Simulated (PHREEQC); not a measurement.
Part of a PHREEQC output (ion-association model, wateq4f.dat) (species under 1e-09 mol/kgw left out):

```
Initial solution 1.

-----------------------------Solution composition------------------------------

	Elements           Molality       Moles

	C(4)              5.400e-03   5.400e-03
	N(-3)             1.080e-02   1.080e-02

----------------------------Description of solution----------------------------

                                       pH  =   9.203      Charge balance
                                       pe  =   4.000
                        Activity of water  =   1.000
                 Ionic strength (mol/kgw)  =   6.354e-03
                       Mass of water (kg)  =   1.000e+00
                 Total alkalinity (eq/kg)  =   1.080e-02
                       Total CO2 (mol/kg)  =   5.400e-03
                       Temperature (°C)  =  25.00
                  Electrical balance (eq)  =   1.345e-11
 Percent error, 100*(Cat-|An|)/(Cat+|An|)  =   0.00
                               Iterations  =   5
                                  Total H  = 1.110557e+02
                                  Total O  = 5.552243e+01

----------------------------Distribution of species----------------------------

                                               Log       Log       Log    mole V
   Species          Molality    Activity  Molality  Activity     Gamma  cm³/mol

   OH-             1.741e-05   1.598e-05    -4.759    -4.797    -0.037     (0)
   H2O             5.551e+01   9.997e-01     1.744    -0.000     0.000     18.07
C(4)          5.400e-03
   HCO3-           4.922e-03   4.535e-03    -2.308    -2.343    -0.036     (0)
   CO3-2           4.713e-04   3.395e-04    -3.327    -3.469    -0.142     (0)
   CO2             6.380e-06   6.389e-06    -5.195    -5.195     0.001     (0)
N(-3)         1.080e-02
   NH4+            5.882e-03   5.406e-03    -2.230    -2.267    -0.037     (0)
   NH3             4.918e-03   4.918e-03    -2.308    -2.308     0.000     (0)

------------------------------Saturation indices-------------------------------

  Phase               SI** log IAP   log K(298 K,   1 atm)

  CO2(g)           -3.73     -5.19   -1.47  CO2
  H2(g)           -26.41    -29.56   -3.15  H2
  H2O(g)           -1.51     -0.00    1.51  H2O
  NH3(g)           -4.08     -2.31    1.77  NH3
  O2(g)           -30.38    -33.27   -2.89  O2

**For a gas, SI = log10(fugacity). Fugacity = pressure * phi / 1 atm.
  For ideal gases, phi = 1.
```

What share of the N does its main species hold, and what mean charge does dissolved N carry?

NH4+ holds 54 % of the N; over all its species the charge per N is 0.54.

This is a speciation only: nothing precipitates in the calculation. Complexes and solids missing from the database can't appear. Rows of some solids may be left out of the saturation table. The pe isn't typed and stays at its default of 4, so the indices of metals, sulfur and redox gases mean little.
